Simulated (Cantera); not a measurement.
Charge: 1 mol TiN, 6.2 mol Cl2, 29 mol N2, at 2075 K and 100000 Pa.

Cantera equilibrium calculation (NASA polynomials, part measured and part estimated; ideal gas, pure solids and liquids). Candidate condensed phases: Ti, TiCl2, TiCl3, TiCl4, TiN; 9 gas species. Equilibrium is a limit: real reactors are often held back by kinetics, nucleation or transport.

Base state: N2 0.779, Cl 0.165, Cl2 0.0289, TiCl4 0.0249, TiCl3 0.00149 (mole fractions); condensed: gas only.

### Question
What changes in the equilibrium state with this change: temperature from 2075 K to 1823 K?

### Answer
```csv
species,before,after
N2,0.779,0.811
Cl,0.165,0.0925
Cl2,0.0289,0.0693
TiCl4,0.0249,0.0273
TiCl3,0.00149,0.000183
```
